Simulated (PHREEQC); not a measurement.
Predominance of Pb at 40 °C: total Pb 9e-08 mol/kgw, in an inert sodium salt; pH is set by adding NaOH or an inert acid, and the ionic strength runs from 0.010 to 0.53 mol/kgw over the map. No CO2 enters from the air. The second axis is log10 of total S(6) in mol/kgw; Pb is present as Pb, under 0.21 atm of O2. The run lets Litharge, Anglesite, Larnakite precipitate or redissolve, and no other solid.  Each point names the form that holds most of the Pb.

Model: ion-association model, wateq4f.dat, run in PHREEQC.

### Question
Which form predominates at each of these points? (1) pH 9, log total S(6) -3.4; (2) pH 6.5, log total S(6) -5.9; (3) pH 8.5, log total S(6) -4.23; (4) pH 1, log total S(6) -2.98.

### Answer
(1) PbOH+; (2) Pb+2; (3) PbOH+; (4) Pb+2.

Phases and species missing from the database can't appear, and slow reactions may keep a real system off this map. Away from 25 °C the constants follow the database's enthalpies or fits; those with neither stay at their 25 °C values.
